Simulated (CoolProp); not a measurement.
The fluid at 298.15 K and 5.02 MPa is throttled through a valve to 0.866 MPa with no heat exchange. The same conditions are run with several fluids, on thermodynamics alone (safety and materials aside).

Computed with CoolProp (reference Helmholtz-energy equation of state of each fluid (CF3OCH3 (HFE-143m): Akasaka 2012; 1-butene: Lemmon 2005; ammonia: Gao 2020; R1132(E): Akasaka 2024; R22: Kamei 1995)).

```json
[
 {"fluid": "CF3OCH3 (HFE-143m)", "temperature change (K)": "…", "final phase": "liquid", "final density (kg/m³)": "1090"},
 {"fluid": "1-butene", "temperature change (K)": "+1.2", "final phase": "liquid", "final density (kg/m³)": "588"},
 {"fluid": "ammonia", "temperature change (K)": "…", "final phase": "two-phase, vapour fraction 0.020", "final density (kg/m³)": "217"},
 {"fluid": "R1132(E)", "temperature change (K)": "…", "final phase": "two-phase, vapour fraction 0.166", "final density (kg/m³)": "150"},
 {"fluid": "R22", "temperature change (K)": "…", "final phase": "two-phase, vapour fraction 0.045", "final density (kg/m³)": "…"}
]
```

Some entries are withheld; supply them.


- CF3OCH3 (HFE-143m), temperature change (K): +0.3
- ammonia, temperature change (K): -4.7
- R1132(E), temperature change (K): -23.1
- R22, temperature change (K): -6.8
- R22, final density (kg/m³): 495
